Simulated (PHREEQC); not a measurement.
PHREEQC input (ion-association model, phreeqc.dat):

```
SOLUTION 1
  temp 20
  units mol/kgw
  pH 7 charge
  F 0.4375
  Si 0.055
  B 0.02
END
```

Output (species under 1e-12 mol/kgw left out):

```
Initial solution 1.

-----------------------------Solution composition------------------------------

	Elements           Molality       Moles

	B                 2.000e-02   2.000e-02
	F                 4.375e-01   4.375e-01
	Si                5.500e-02   5.500e-02

----------------------------Description of solution----------------------------

                                       pH  =   0.981      Charge balance
                                       pe  =   4.000
    Specific Conductance (µS/cm,  20°C)  = 32200
                        Density (g/cm³)  =   1.00567
                               Volume (L)  =   1.00454
                        Activity of water  =   0.996
                 Ionic strength (mol/kgw)  =   1.853e-01
                       Mass of water (kg)  =   1.000e+00
                 Total alkalinity (eq/kg)  =  -4.375e-01
                       Temperature (°C)  =  20.00
                  Electrical balance (eq)  =  -4.440e-14
 Percent error, 100*(Cat-|An|)/(Cat+|An|)  =  -0.00
                               Iterations  =  13
                                  Total H  = 1.111707e+02
                                  Total O  = 5.550658e+01

----------------------------Distribution of species----------------------------

                                               Log       Log       Log    mole V
   Species          Molality    Activity  Molality  Activity     Gamma  cm³/mol

   H+              1.303e-01   1.045e-01    -0.885    -0.981    -0.096      0.00
   H2O             5.551e+01   9.960e-01     1.744    -0.002     0.000     18.05
B             2.000e-02
   BF4-            1.972e-02   1.482e-02    -1.705    -1.829    -0.124     (0)
   BF3OH-          2.285e-04   1.717e-04    -3.641    -3.765    -0.124     (0)
   H3BO3           3.774e-05   3.939e-05    -4.423    -4.405     0.019     38.83
   BF2(OH)2-       9.019e-06   6.777e-06    -5.045    -5.169    -0.124     (0)
   BF(OH)3-        3.972e-09   2.985e-09    -8.401    -8.525    -0.124     (0)
F             4.375e-01
   SiF6-2          5.500e-02   1.697e-02    -1.260    -1.770    -0.511     43.67
   HF              2.757e-02   2.877e-02    -1.560    -1.541     0.019     12.26
   BF4-            1.972e-02   1.482e-02    -1.705    -1.829    -0.124     (0)
   F-              2.808e-04   2.007e-04    -3.552    -3.697    -0.146     -1.03
   BF3OH-          2.285e-04   1.717e-04    -3.641    -3.765    -0.124     (0)
   HF2-            2.827e-05   2.125e-05    -4.549    -4.673    -0.124     22.17
   BF2(OH)2-       9.019e-06   6.777e-06    -5.045    -5.169    -0.124     (0)
   BF(OH)3-        3.972e-09   2.985e-09    -8.401    -8.525    -0.124     (0)
Si            5.500e-02
   SiF6-2          5.500e-02   1.697e-02    -1.260    -1.770    -0.511     43.67
   H4SiO4          8.502e-07   8.872e-07    -6.070    -6.052     0.019     52.53

------------------------------Saturation indices-------------------------------

  Phase               SI** log IAP   log K(293 K,   1 atm)

  Chalcedony       -2.44     -6.05   -3.61  SiO2
  H2(g)           -10.00    -13.09   -3.09  H2
  H2O(g)           -1.64     -0.00    1.63  H2O
  O2(g)           -64.99    -67.84   -2.85  O2
  Quartz           -1.99     -6.05   -4.06  SiO2
  SiO2(a)          -3.29     -6.05   -2.75  SiO2

**For a gas, SI = log10(fugacity). Fugacity = pressure * phi / 1 atm.
  For ideal gases, phi = 1.
```

No solid was allowed to form. Species that the database lacks are ignored. SiF6-2 is the database's only silicon fluoride. Real BF4- forms and hydrolyses slowly; the run takes it at equilibrium. Rows of some solids may be left out of the saturation table. The pe isn't typed and stays at its default of 4, so the indices of metals, sulfur and redox gases mean little. The printed conductance leaves out ions that have no diffusion coefficient in the database.
